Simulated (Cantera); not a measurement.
Charge: 1 mol acetone, 0.076 mol CO₂, 1.4 mol O₂, equilibrated at 1425 °C and 18.0 Torr.

Cantera equilibrium calculation (NASA polynomials, part measured and part estimated; ideal gas, pure solids and liquids). Candidate condensed phases: C, C₆H₆, C₇H₈, C₈H₁₈, H₂O; 110 gas species. The feed counts by its element totals alone. The numbers say what is thermodynamically allowed, not how fast it happens.

Base state: CO 0.468, H₂ 0.387, H₂O 0.106, CO₂ 0.0378, H 0.000581 (mole fractions); condensed: gas only.

What changes in the equilibrium state with this change: acetone replaced by CH₄?


```json
[
 {"species": "H₂O", "before": "0.106", "after": "0.463"},
 {"species": "CO", "before": "0.468", "after": "0.203"},
 {"species": "H₂", "before": "0.387", "after": "0.187"},
 {"species": "CO₂", "before": "0.0378", "after": "0.147"},
 {"species": "OH", "before": "8.22e-6", "after": "5.14e-5"},
 {"species": "H", "before": "0.000581", "after": "0.000404"}
]
```
